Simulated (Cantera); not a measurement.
## Thermodynamics of halide evaporation, hydrolysis and transport, feed SrF2 + HF + H2

Feed: 1 mol SrF2, 0.036 mol HF, 4 mol H2, held at 0.00308 Torr.

Cantera equilibrium calculation (NASA polynomials, part measured and part estimated; ideal gas, pure solids and liquids). Candidate condensed phases: Sr, SrF2; 14 gas species. The numbers say what is thermodynamically allowed, not how fast it happens.

From 350 °C to 1050 °C the condensed part is SrF2(s).

| T (°C) | x H2 | x HF | x SrF2 | x SrF | x H | n SrF2(s) |
|---|---|---|---|---|---|---|
| 350 | 0.991 | 0.00892 | <1e-12 | <1e-12 | <1e-12 | 1.00 |
| 450 | 0.991 | 0.00892 | <1e-12 | <1e-12 | 4.15e-11 | 1.00 |
| 550 | 0.991 | 0.00892 | <1e-12 | <1e-12 | 3.61e-9 | 1.00 |
| 650 | 0.991 | 0.00892 | 2.06e-10 | <1e-12 | 1.20e-7 | 1.00 |
| 750 | 0.991 | 0.00892 | 5.36e-8 | 1.36e-10 | 2.04e-6 | 1.00 |
| 850 | 0.991 | 0.00892 | 5.04e-6 | 9.88e-8 | 2.09e-5 | 1.000 |
| 950 | 0.991 | 0.00894 | 0.000219 | 2.35e-5 | 0.000148 | 0.999 |
| 1050 | 0.981 | 0.0111 | 0.00518 | 0.00189 | 0.000776 | 0.970 |
x: gas mole fraction; n: condensed amount in mol.
